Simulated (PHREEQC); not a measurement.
# Copper plating or etch bath: an equilibrium model

Consider water at 12 °C with 180 mmol/kgw CuSO4. Closed to the air; pH follows from the charge balance.

Model: ion-association model, wateq4f.dat, run in PHREEQC.

### Question
Give the saturation index SI = log(IAP/K) of Cu(OH)2 (Cu(OH)2), Chalcanthite (CuSO4:5H2O), Tenorite (CuO), before anything precipitates. Which could form?

### Answer
Cu(OH)2 -1.56; Chalcanthite -0.59; Tenorite -0.54. All of them are undersaturated. (pH 4.60.)

Away from 25 °C the constants follow the database's enthalpies or fits; those with neither stay at their 25 °C values.
